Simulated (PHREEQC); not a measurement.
0.021 g of hydrous ferric oxide (600 m²/g; 0.2 weak and 0.005 strong sites per Fe, Dzombak-Morel constants, diffuse double layer) in 1 kg of water with 0.005 mol/kgw of an inert sodium salt and 5e-08 mol/kgw NaAsO2 and 3e-06 mol/kgw Na2HAsO4, at 25 °C; the pH is set by adding NaOH or the inert anion's acid. No oxygen is let in. The system is closed to CO2. No solid was allowed to form.

The series has 13 steps of pH, from 4 to 10.

Model: ion-association model, wateq4f.dat, run in PHREEQC.

Task: Near which pH is half of the As sorbed, and on which side is more sorbed?

Result: Near pH 7.7, with more sorbed at lower pH.

Task: Near which pH is half of the As sorbed, and on which side is more sorbed?

Result: Near pH 9.2, with more sorbed at lower pH.

Task: At which pH does the surface charge pass through zero?

Result: Near pH 7.8.

Complexes and solids missing from the database can't appear.
